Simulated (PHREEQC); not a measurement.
0.081 g of hydrous ferric oxide (600 m²/g; 0.2 weak and 0.005 strong sites per Fe, Dzombak-Morel constants, diffuse double layer) in 1 kg of water with 0.001 mol/kgw of an inert sodium salt and 0.01 mmol/kgw NaF, 0.0078 mmol/kgw NaAsO2 and 0.0043 mmol/kgw PbCl2, at 25 °C; the pH is set by adding NaOH or the inert anion's acid. No oxygen is let in. CO2 from the air is kept out. Nothing may precipitate in this run.

The series has 13 steps of pH, from 4 to 12.

Model: ion-association model, wateq4f.dat, run in PHREEQC.

Problem. Near which pH is half of the F sorbed, and on which side is more sorbed?

Solution. Near pH 5.7, with more sorbed at lower pH.

Problem. Near which pH is half of the As sorbed, and on which side is more sorbed?

Solution. Near pH 10.6, with more sorbed at lower pH.

Problem. Near which pH is half of the Pb sorbed, and on which side is more sorbed?

Solution. Near pH 4.4, with more sorbed at higher pH.

Complexes and solids missing from the database can't appear.
